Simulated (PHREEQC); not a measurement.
Polishing slurry liquid

A solution holds 0.0055 mol KOH, 2.9e-06 mol H4SiO4 and 0.00051 mol CO2 per kg of water, at 25 °C. Closed to the air; pH follows from the charge balance.

The numbers come from PHREEQC with the ion-association model, phreeqc.dat.

Task: Give the saturation index SI = log(IAP/K) of Quartz (SiO2), Chalcedony (SiO2), SiO2(a) (SiO2), before anything precipitates. Which could form?

Result: Quartz -3.39; Chalcedony -3.82; SiO2(a) -4.66. All of them are undersaturated. (pH 11.61.)
